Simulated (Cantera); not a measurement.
Input (Python, Cantera) and output of one run.

```python
import numpy as np
import cantera as ct

gas_names = """
    C CCL CCL2 CCL3 CCL4 CH CHCL CHCL3 CH2 CH2CL2 CH3 CH3CL CH4 C2 C2CL2 C2CL4 C2CL6 C2H C2HCL
    C2H2,acetylene C2H2,vinylidene C2H3,vinyl C2H4 C2H5 C2H6 C3 C3H3,propargyl C3H4,allene C3H4,propyne
    C3H4,cyclo- C3H5,allyl C3H6,propylene C3H6,cyclo- C3H7,n-propyl C3H7,i-propyl C3H8 C4 C4H2
    C4H4,1,3-cyclo- C4H6,butadiene C4H6,2-butyne C4H6,cyclo- C4H8,1-butene C4H8,cis2-buten
    C4H8,tr2-butene C4H8,isobutene C4H8,cyclo- C4H9,n-butyl C4H9,i-butyl C4H9,s-butyl C4H9,t-butyl
    C4H10,isobutane C4H10,n-butane C5 C5H6,1,3cyclo- C5H8,cyclo- C5H10,1-pentene C5H10,cyclo-
    C5H11,pentyl C5H11,t-pentyl C5H12,n-pentane C5H12,i-pentane CH3C(CH3)2CH3 C6H2 C6H5,phenyl C6H6
    C6H10,cyclo- C6H12,1-hexene C6H12,cyclo- C6H13,n-hexyl C7H7,benzyl C7H8 C7H14,1-heptene
    C7H15,n-heptyl C7H16,n-heptane C8H8,styrene C8H10,ethylbenz C8H16,1-octene C8H17,n-octyl
    C8H18,isooctane C8H18,n-octane C9H19,n-nonyl C10H8,naphthale C10H21,n-decyl C12H9,o-bipheny
    C12H10,bipheny CL CL2 H HCL H2 Si SiC SiC2 SiC4H12 SiCL SiCL2 SiCL3 SiCL4 SiH SiHCL3 SiH2 SiH2CL2
    SiH3 SiH3CL SiH4 Si2 Si2C Si3
""".split()
cond_names = """
    C(gr) C6H6(L) C7H8(L) C8H18(L),n-octa Si(cr) Si(L) SiC(b)
""".split()


def load(file, names, dense=False):
    # The tables refer to 1 bar. Condensed volumes are neglected.
    table = {s.name: s for s in ct.Species.list_from_file(file)}
    out = []
    for n in names:
        d = dict(table[n].input_data)
        d["thermo"] = dict(d["thermo"], **{"reference-pressure": 1e5})
        if dense:
            d["equation-of-state"] = {"model": "constant-volume", "density": "1e6 g/cm^3"}
        out.append(ct.Species.from_dict(d))
    return out


gas = ct.Solution(thermo="ideal-gas", species=load("nasa_gas.yaml", gas_names))
cond = {s.name: ct.Solution(thermo="fixed-stoichiometry", species=[s], name=s.name)
        for s in load("nasa_condensed.yaml", cond_names, dense=True)}
atoms = {
    'CH3SiCl3': {'C': 1, 'H': 3, 'Si': 1, 'CL': 3},
    'C2H4': {'C': 2, 'H': 4},
    'H2': {'H': 2},
}
top_T = {'C(gr)': 4500, 'SiC(b)': 3050}  # K; cautious upper limits of use, not melting points


def equilibrate(T, P, feed):
    n = {}
    for name, mol in feed.items():
        for a, k in atoms[name].items():
            n[a] = n.get(a, 0.0) + k * mol
    gas.TPX = T, P, n
    mass = sum(n.values()) * gas.mean_molecular_weight
    gas.equilibrate("TP")
    valid = [c for c in cond.values() if c.min_temp <= T <= top_T.get(c.name, c.max_temp)]
    mix = ct.Mixture([(gas, mass / gas.mean_molecular_weight)] + [(c, 0.0) for c in valid])
    mix.T, mix.P = T, P
    mix.equilibrate("TP", solver="vcs", rtol=1e-11, max_steps=5000)
    return mix


results = []
feed = {'CH3SiCl3': 1, 'C2H4': 0.0053, 'H2': 860}  # mol
T = 2523.15  # K
P = 133.322  # Pa
mix = equilibrate(T, P, feed)
results.append((T, P, feed, dict(zip(mix.species_names, mix.species_moles))))
print(gas.report(threshold=1e-05))
for i in range(1, mix.n_phases):
    print(f"{mix.phase(i).name:16s} {mix.phase_moles(i):12.5e} mol")
```

Output:

```
       temperature   2523.2 K
          pressure   133.32 Pa
           density   1.0218e-05 kg/m^3
  mean mol. weight   1.6078 kg/kmol
   phase of matter   gas

                          1 kg             1 kmol
                     ---------------   ---------------
          enthalpy        1.0751e+08        1.7285e+08  J
   internal energy        9.4458e+07        1.5187e+08  J
           entropy        1.4814e+05        2.3817e+05  J/K
    Gibbs function       -2.6626e+08       -4.2809e+08  J
 heat capacity c_p             17373             27932  J/K
 heat capacity c_v             12201             19617  J/K

                      mass frac. Y      mole frac. X     chem. pot. / RT
                     ---------------   ---------------   ---------------
                 C        0.00031847         4.263e-05           -4.6742
               C2H        0.00045452        2.9196e-05           -23.156
    C2H2,acetylene         0.0056606        0.00034953           -36.964
                CL          0.024768         0.0011233           -30.862
                 H           0.32826           0.52359           -13.808
               HCL          0.032595         0.0014374            -44.67
                H2           0.59255           0.47256           -27.615
                Si          0.014559        0.00083347           -15.684
              SiC2         0.0004646        1.4335e-05           -25.032
     [ +100 minor]        0.00036797        1.9493e-05

C(gr)             0.00000e+00 mol
Si(L)             0.00000e+00 mol
SiC(b)            0.00000e+00 mol
```

Method: chemical equilibrium by Gibbs-energy minimisation in Cantera with the NASA 1993 tables (ideal gas, pure condensed phases). The feed counts by its element totals alone.
